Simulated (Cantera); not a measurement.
Cantera with NASA thermochemical tables; ideal gases at 1 bar, condensed phases pure. Values are per mole of reaction as written; species without (g) are pure solids or liquids, kept so even where they would boil at 1 bar.

Between 300 and 1448 K, where is each reaction favourable under standard conditions?
- Al + NO₂(g) → 2 O(g) + AlN


- Al + NO₂(g) → 2 O(g) + AlN: ΔG° is 124 kJ at 300 K and 33 kJ at 1448 K; it stays positive (K < 1). ΔH° is 145 kJ and ΔS° 77 J/K at 1448 K.
